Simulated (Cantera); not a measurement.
Input (Python, Cantera):

```python
import numpy as np
import cantera as ct

gas = ct.Solution("gri30.yaml")
gas.TPX = 775, 100000, {'CH4': 1, 'O2': 1.7, 'N2': 8.64}
inlet = ct.Reservoir(gas, clone=True)
gas.equilibrate("HP")  # start burning
reactor = ct.IdealGasConstPressureReactor(gas, energy="on", clone=False)
exhaust = ct.Reservoir(gas, clone=True)
tau = [0.025, 0.0097, 0.0038, 0.0015, 0.00057, 0.00022, 8.7e-05, 3.4e-05, 1.3e-05][0]
for a, b in ((inlet, reactor), (reactor, exhaust)):
    ct.MassFlowController(a, b, mdot=lambda t: reactor.mass / tau)
net = ct.ReactorNet([reactor])
show = ['CH4', 'O2', 'NO', 'H2O2', 'CH2CO', 'C2H6']

rows = []
print(f"{'tau/s':>10s}{'T/K':>9s}" + "".join(f"{s:>11s}" for s in show))
for tau in [0.025, 0.0097, 0.0038, 0.0015, 0.00057, 0.00022, 8.7e-05, 3.4e-05, 1.3e-05]:
    net.initial_time = 0.0
    net.advance(30 * tau)
    before = gas.X
    net.advance(40 * tau)
    drift = np.max(np.abs(gas.X - before) / (gas.X + 1e-9))
    rows.append([gas.T, *gas[show].X, drift])
    print(f"{tau:10.3e}{gas.T:9.1f}" + "".join(f"{x:11.3e}" for x in gas[show].X))
```

Result:

```
     tau/s      T/K        CH4         O2         NO       H2O2      CH2CO       C2H6
 2.500e-02   2183.2  1.443e-05  8.863e-04  4.377e-04  2.807e-08  1.434e-08  1.066e-10
 9.700e-03   2161.5  2.470e-05  1.534e-03  4.218e-04  4.206e-08  2.290e-08  2.732e-10
 3.800e-03   2131.3  4.452e-05  2.532e-03  3.718e-04  6.078e-08  3.786e-08  7.387e-10
 1.500e-03   2092.8  8.582e-05  3.939e-03  2.969e-04  8.484e-08  7.119e-08  2.276e-09
 5.700e-04   2045.4  1.872e-04  5.962e-03  2.140e-04  1.162e-07  1.787e-07  9.308e-09
 2.200e-04   1992.5  4.633e-04  9.118e-03  1.427e-04  1.549e-07  6.627e-07  5.450e-08
 8.700e-05   1910.9  1.602e-03  1.710e-02  7.070e-05  2.344e-07  5.242e-06  8.587e-07
 3.400e-05    775.0  8.818e-02  1.499e-01 -2.295e-21  3.249e-18 -5.056e-21 -9.766e-20
 1.300e-05    775.0  8.818e-02  1.499e-01  7.623e-26  4.752e-19  1.679e-25  5.461e-24
```

Detailed kinetics in Cantera: GRI-Mech 3.0 (53 species, 325 reactions).
